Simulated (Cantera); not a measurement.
Cantera run:

```python
import numpy as np
import cantera as ct

gas_names = """
    C CF CF2 CF3 CF4 C2 C2F2 C2F4 C3 C4 C5 F F2
""".split()
cond_names = """
    C(gr)
""".split()


# ... load() reads the species with a 1 bar reference pressure and builds the phases ...
atoms = {
    'CF4': {'C': 1, 'F': 4},
    'F2': {'F': 2},
}
top_T = {'C(gr)': 4500}  # K; cautious upper limits of use, not melting points


# ... equilibrate(T, P, feed) seeds the gas with the atoms and calls Mixture.equilibrate('TP', solver="vcs", rtol=1e-11, max_steps=5000) ...
results = []
feed = {'CF4': 1, 'F2': 2.8}  # mol
P = 19  # Pa
for T in [1425, 1525, 1625, 1725, 1825, 1925, 2025, 2125, 2225]:
    mix = equilibrate(T, P, feed)
    results.append((T, P, feed, dict(zip(mix.species_names, mix.species_moles))))
    x = sorted(zip(gas.X, gas.species_names), reverse=True)
    print(f"T = {T:g} K  P = {P:g} Pa  gas = {mix.phase_moles(0):.4g} mol")
    print("   x: " + "  ".join(f"{s} {v:.3e}" for v, s in x if v > 1e-06))
    print("   condensed (mol): " + ("  ".join(f"{mix.phase(i).name} {mix.phase_moles(i):.4g}"
          for i in range(1, mix.n_phases) if mix.phase_moles(i) > 1e-12) or "none"))
```

Result:

```
T = 1425 K  P = 19 Pa  gas = 6.6 mol
   x: F 8.484e-01  CF4 1.515e-01  F2 3.722e-05
   condensed (mol): none
T = 1525 K  P = 19 Pa  gas = 6.6 mol
   x: F 8.485e-01  CF4 1.515e-01  F2 1.477e-05
   condensed (mol): none
T = 1625 K  P = 19 Pa  gas = 6.6 mol
   x: F 8.485e-01  CF4 1.515e-01  F2 6.560e-06  CF3 1.658e-06
   condensed (mol): none
T = 1725 K  P = 19 Pa  gas = 6.6 mol
   x: F 8.485e-01  CF4 1.515e-01  CF3 1.702e-05  CF2 1.343e-05  F2 3.195e-06
   condensed (mol): none
T = 1825 K  P = 19 Pa  gas = 6.607 mol
   x: F 8.486e-01  CF4 1.508e-01  CF2 4.340e-04  CF3 1.346e-04  F2 1.683e-06
   condensed (mol): none
T = 1925 K  P = 19 Pa  gas = 6.726 mol
   x: F 8.513e-01  CF4 1.389e-01  CF2 8.964e-03  CF3 7.912e-04  CF 8.648e-06
   condensed (mol): none
T = 2025 K  P = 19 Pa  gas = 7.617 mol
   x: F 8.687e-01  CF2 6.536e-02  CF4 6.372e-02  CF3 1.893e-03  CF 3.102e-04
   condensed (mol): none
T = 2125 K  P = 19 Pa  gas = 8.466 mol
   x: F 8.819e-01  CF2 1.064e-01  CF4 8.427e-03  CF 2.146e-03  CF3 1.121e-03
   condensed (mol): none
T = 2225 K  P = 19 Pa  gas = 8.652 mol
   x: F 8.844e-01  CF2 1.062e-01  CF 8.078e-03  CF4 8.391e-04  CF3 4.408e-04  C 9.096e-06  C3 8.129e-06  C2F2 2.257e-06
   condensed (mol): none
```

Equilibrium computed with Cantera from the NASA thermochemical tables; the gas is ideal and each condensed phase is pure. Gases not in the tables: C2F6 and larger saturated fluorocarbons.
